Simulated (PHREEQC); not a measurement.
A made-up water analysis in mmol/kgw, 25 °C, pH 2.04, pe 8.5: Na 76.6; K 0.0343; Ca 0.47; Mg 6.75; Cl 9.1; S(6) 60.4; Br 0.0111; Al 6.35; Zn 0.189; Fe(3) 0.0358; Sr 0.212; Pb 1.7.

Cl is adjusted to close the charge balance.
Valence states are taken as typed.

All values are PHREEQC results (ion-association model, wateq4f.dat), not measurements.

This is a speciation only: nothing precipitates in the calculation.

Question: Order these Fe species by the share of Fe that they hold, largest first: FeOH+2, FeSO4+, Fe+3, FeHSO4+2, Fe(SO4)2-.

Answer: FeSO4+ (74 %), Fe(SO4)2- (17 %), FeHSO4+2 (4.0 %), Fe+3 (3.1 %), FeOH+2 (1.0 %)

The pH is 2.04 and the ionic strength 0.138 mol/kgw. Saturation is exceeded, for instance for Anglesite, Celestite; the values hold only as long as no solid forms. Complexes and solids missing from the database can't appear.
